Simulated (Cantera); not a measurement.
# Ignition delay

Mixture: 3.81 % C2H4, 22.4 % O2, 73.8 % N2, equivalence ratio 0.51, at 760 Torr, adiabatic and at constant volume. Ignition delay is the time to a rise of 400 K.

Model: GRI-Mech 3.0 (53 species, 325 reactions), integrated in Cantera. GRI-Mech 3.0 was tuned for natural gas; its chemistry of ethylene as a main component is partial and can be far from experiment.

| T0 (K) | delay (ms) |
|---|---|
| 1150 | 0.953 |
| 1250 | 0.166 |
| 1350 | 0.0755 |
| 1450 | 0.0444 |
| 1550 | 0.0293 |
| 1650 | 0.0207 |
| 1750 | 0.0153 |
| 1850 | 0.0117 |

```yaml
apparent activation energy between 1650 and 1850 K: 73 kJ/mol
```
